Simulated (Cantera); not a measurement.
An adiabatic, constant-pressure homogeneous reactor starts with C2H4 : O2 : N2 = 1 : 2 : 7.52 (molar parts), equivalence ratio 1.5, at 1750 K and 10.0 bar.

Model: GRI-Mech 3.0 (53 species, 325 reactions), integrated in Cantera. GRI-Mech 3.0 was tuned for natural gas; its chemistry of ethylene as a main component is partial and can be far from experiment. Above 3000 K some thermodynamic fits are extrapolated.

Problem. Predict: time of steepest temperature rise; temperature at 3.00 s; equilibrium temperature; x(O2) at 3.00 s; x(NO) at 3.00 s; x(CO) at 3.00 s.

Solution. time of steepest temperature rise: 1.73 µs
temperature at 3.00 s: 3143 K
equilibrium temperature: 3143 K
x(O2) at 3.00 s: 0.00240 (gas-phase equilibrium 0.00240)
x(NO) at 3.00 s: 0.00542 (gas-phase equilibrium 0.00542)
x(CO) at 3.00 s: 0.132 (gas-phase equilibrium 0.132)
